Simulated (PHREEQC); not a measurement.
PHREEQC input (ion-association model, phreeqc.dat):

```
SOLUTION 1
  temp 20
  units mol/kgw
  pH 7 charge
  N(5) 0.0082
  K 0.0082
  B 0.11
END
```

Output:

```
Initial solution 1.

-----------------------------Solution composition------------------------------

	Elements           Molality       Moles

	B                 1.100e-01   1.100e-01
	K                 8.200e-03   8.200e-03
	N(5)              8.200e-03   8.200e-03

----------------------------Description of solution----------------------------

                                       pH  =   5.117      Charge balance
                                       pe  =   4.000
    Specific Conductance (µS/cm,  20°C)  = 992
                        Density (g/cm³)  =   1.00124
                               Volume (L)  =   1.00638
                        Activity of water  =   0.998
                 Ionic strength (mol/kgw)  =   8.208e-03
                       Mass of water (kg)  =   1.000e+00
                 Total alkalinity (eq/kg)  =  -1.296e-14
                       Temperature (°C)  =  20.00
                  Electrical balance (eq)  =   1.295e-14
 Percent error, 100*(Cat-|An|)/(Cat+|An|)  =   0.00
                               Iterations  =   7
                                  Total H  = 1.113424e+02
                                  Total O  = 5.586082e+01

----------------------------Distribution of species----------------------------

                                               Log       Log       Log    mole V
   Species          Molality    Activity  Molality  Activity     Gamma  cm³/mol

   H+              8.307e-06   7.643e-06    -5.081    -5.117    -0.036      0.00
   OH-             9.834e-10   8.937e-10    -9.007    -9.049    -0.042     -4.27
   H2O             5.551e+01   9.979e-01     1.744    -0.001     0.000     18.05
B             1.100e-01
   H3BO3           1.100e-01   1.102e-01    -0.959    -0.958     0.001     38.83
   H2BO3-          8.306e-06   7.561e-06    -5.081    -5.121    -0.041     (0)
H(0)          8.684e-22
   H2              4.342e-22   4.350e-22   -21.362   -21.361     0.001     28.61
K             8.200e-03
   K+              8.200e-03   7.455e-03    -2.086    -2.128    -0.041      8.89
N(5)          8.200e-03
   NO3-            8.200e-03   7.443e-03    -2.086    -2.128    -0.042     29.03
O(0)          0.000e+00
   O2              0.000e+00   0.000e+00   -51.301   -51.300     0.001     29.98

------------------------------Saturation indices-------------------------------

  Phase               SI** log IAP   log K(293 K,   1 atm)

  H2(g)           -18.27    -21.36   -3.09  H2
  H2O(g)           -1.63     -0.00    1.63  H2O
  O2(g)           -48.45    -51.30   -2.85  O2

**For a gas, SI = log10(fugacity). Fugacity = pressure * phi / 1 atm.
  For ideal gases, phi = 1.
```

This is a speciation only: nothing precipitates in the calculation. Species that the database lacks are ignored. Rows of some solids may be left out of the saturation table. The pe isn't typed and stays at its default of 4, so the indices of metals, sulfur and redox gases mean little.
